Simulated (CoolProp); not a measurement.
Saturation properties of CF3OCH3 (HFE-143m) (Tc = 377.9 K, pc = 3.645 MPa, ω = 0.289).

Model: reference Helmholtz-energy equation of state, Akasaka 2012, in CoolProp.

```json
[
 {"T (K)": "284.3", "p (MPa)": "(withheld)", "liquid density (kg/m³)": "1136", "enthalpy of vaporisation (kJ/kg)": "189.4"},
 {"T (K)": "287.9", "p (MPa)": "0.4206", "liquid density (kg/m³)": "1125", "enthalpy of vaporisation (kJ/kg)": "186.5"},
 {"T (K)": "291.5", "p (MPa)": "0.4705", "liquid density (kg/m³)": "(withheld)", "enthalpy of vaporisation (kJ/kg)": "183.6"},
 {"T (K)": "295.1", "p (MPa)": "0.5248", "liquid density (kg/m³)": "1102", "enthalpy of vaporisation (kJ/kg)": "180.5"},
 {"T (K)": "298.7", "p (MPa)": "0.5836", "liquid density (kg/m³)": "(withheld)", "enthalpy of vaporisation (kJ/kg)": "177.4"},
 {"T (K)": "302.3", "p (MPa)": "0.6473", "liquid density (kg/m³)": "1078", "enthalpy of vaporisation (kJ/kg)": "174.2"},
 {"T (K)": "305.9", "p (MPa)": "(withheld)", "liquid density (kg/m³)": "1065", "enthalpy of vaporisation (kJ/kg)": "170.9"},
 {"T (K)": "309.5", "p (MPa)": "0.7900", "liquid density (kg/m³)": "1053", "enthalpy of vaporisation (kJ/kg)": "167.4"},
 {"T (K)": "313.1", "p (MPa)": "0.8697", "liquid density (kg/m³)": "1039", "enthalpy of vaporisation (kJ/kg)": "163.9"}
]
```

**Question.** Some entries are withheld; supply them.

**Answer.** 
- 284.3, p (MPa): 0.3748
- 291.5, liquid density (kg/m³): 1114
- 298.7, liquid density (kg/m³): 1090
- 305.9, p (MPa): 0.7160

It boils at 249.6 K under 1 atm.
